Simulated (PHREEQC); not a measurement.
Make-up at 25 °C: 11 mmol/kgw HF, 1.6 mmol/kgw (CH3)4NF, 0.00068 mmol/kgw H4SiO4 and 31 mmol/kgw H3PO4. It is in equilibrium with CO2 at log p = -3.4 (atm). Otherwise closed; pH follows from the charge balance.

Equilibrium calculation in PHREEQC: ion-association model, phreeqc.dat.

Each row changes one thing in this solution. This is a speciation only: nothing precipitates in the calculation.

| case | pH | ionic strength (mol/kgw) | HF (mol/kgw) | F- (mol/kgw) | HF2- (mol/kgw) | HCO3- (mol/kgw) | SI of Quartz (SiO2) |
|---|---|---|---|---|---|---|---|
| as made | 1.96 | 0.0136 | 0.0117 | 0.000813 | 3.65e-5 | 6.20e-10 | -5.86 |
| HF replaced by NH4HF2 at the same molality | 2.20 | 0.0198 | 0.0207 | 0.00251 | 0.000199 | 1.08e-9 | -7.84 |
| HF left out | 1.98 | 0.0132 | 0.00149 | 0.000107 | 6.15e-7 | 6.44e-10 | -2.19 |
| temperature from 25 to 80 °C | 2.07 | 0.0110 | ? | 0.000368 | 1.92e-5 | 3.06e-10 | -2.95 |
| H3PO4 left out | 2.73 | 0.00356 | 0.00892 | 0.00344 | 0.000118 | 3.48e-9 | -6.59 |
| 0.013 mol/kgw NaHCO3 added | 2.29 | 0.0204 | 0.0108 | 0.00163 | 6.76e-5 | ? | -6.34 |
| 0.0015 mol/kgw HBr added | 1.93 | ? | 0.0118 | 0.000763 | 3.44e-5 | 5.79e-10 | -5.81 |

Q: Fill in the missing entries.

A: 
- temperature from 25 to 80 °C, HF (mol/kgw): 0.0122
- 0.013 mol/kgw NaHCO3 added, HCO3- (mol/kgw): 1.34e-9
- 0.0015 mol/kgw HBr added, ionic strength (mol/kgw): 0.0146

(CH3)4N+ isn't in the database: it is added as a free cation with an ion size of 4 Å. Constants without temperature data keep their 25 °C values here. SiF6-2 is the database's only silicon fluoride.
